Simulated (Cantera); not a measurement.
An adiabatic, constant-volume homogeneous reactor starts with C₂H₄ : O₂ : N₂ = 1 : 1.3 : 4.9 (molar parts), equivalence ratio 2.3, at 1223 K and 9.87 atm. Integrator tolerance rtol = 1e-08.

Model: GRI-Mech 3.0 (53 species, 325 reactions), integrated in Cantera. GRI-Mech 3.0 was tuned for natural gas; its chemistry of ethylene as a main component is partial and can be far from experiment.

**Question.** What does this change do: initial temperature 1223 to 1800 K?

**Answer.** 
| quantity | before | after |
|---|---|---|
| time of steepest temperature rise | 0.522 ms | 1.25 µs |
| temperature at 2.00 s | 2864 K | 3256 K |
| equilibrium temperature | 2864 K | 3256 K |
| x(C₂H₄) at 2.00 s | <1e-12 (gas-phase equilibrium <1e-12) | <1e-12 (gas-phase equilibrium <1e-12) |
| x(O₂) at 2.00 s | 3.14e-6 (gas-phase equilibrium 3.14e-6) | 5.08e-5 (gas-phase equilibrium 5.08e-5) |
| x(NO) at 2.00 s | 0.000130 (gas-phase equilibrium 0.000130) | 0.000823 (gas-phase equilibrium 0.000823) |
| x(NO₂) at 2.00 s | 1.73e-9 (gas-phase equilibrium 1.73e-9) | 2.99e-8 (gas-phase equilibrium 2.99e-8) |
| x(CH₂CO) at 2.00 s | 9.25e-11 (gas-phase equilibrium 1.01e-10) | 4.01e-11 (gas-phase equilibrium 4.28e-11) |
| x(CH₂O) at 2.00 s | 4.09e-7 (gas-phase equilibrium 4.09e-7) | 3.03e-7 (gas-phase equilibrium 3.03e-7) |
| x(N₂O) at 2.00 s | 3.28e-8 (gas-phase equilibrium 3.28e-8) | 1.87e-7 (gas-phase equilibrium 1.87e-7) |
Above 3000 K some thermodynamic fits are extrapolated.
